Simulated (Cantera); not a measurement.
Input: 1 mol SiCl₄, 0.74 mol C₂H₄, a varied amount of H₂, equilibrated at 27.0 mbar.

These are equilibrium values from Cantera (NASA tables, ideal gas, pure condensed phases), not measurements of a reactor. Candidate condensed phases: C, C₆H₆, C₇H₈, C₈H₁₈, Si, SiC; 109 gas species. The tables' values for SiCl₃ are old estimates. Kinetics and transport are ignored.

Stable condensed phases, one row left out:

```
T in °C \ n(H₂) in mol
          50 140 230 310 400 490 580
   1827    A   A   B   B   B   B   B
   1802    A   A   B   B   B   B   B
   1777    A   A   A   B   B   B   B
   1752    A   A   A   B   B   B   B
   1727    A   A   A   A   B   B   B
   1702    A   A   A   A   B   B   B
   1652    A   A   A   A   A   A   B
   1627    A   A   A   A   A   A   A
   1602    A   A   A   A   A   A   A
   1577    A   A   A   A   A   A   A
   1552    A   A   A   A   A   A   A
```

A: C + SiC; B: SiC.

Question: Give the row for 1677 °C.

Answer: 50: C + SiC; 140: C + SiC; 230: C + SiC; 310: C + SiC; 400: C + SiC; 490: SiC; 580: SiC.
